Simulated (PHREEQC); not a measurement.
Acid rinse or clean

Consider water at 50 °C with 0.0028 mol/kgw H2SO4, 0.0064 mol/kgw FeCl3 and 0.11 mol/kgw MnSO4. Closed to the air; pH follows from the charge balance.

Computed with PHREEQC (ion-association model, phreeqc.dat).

**Question.** Give the saturation index SI = log(IAP/K) of Hematite (Fe2O3), Goethite (FeOOH), before anything precipitates. Which could form?

**Answer.** Hematite +12.80; Goethite +5.34. Supersaturated: Hematite, Goethite. (pH 2.81.)

Away from 25 °C the constants follow the database's enthalpies or fits; those with neither stay at their 25 °C values.
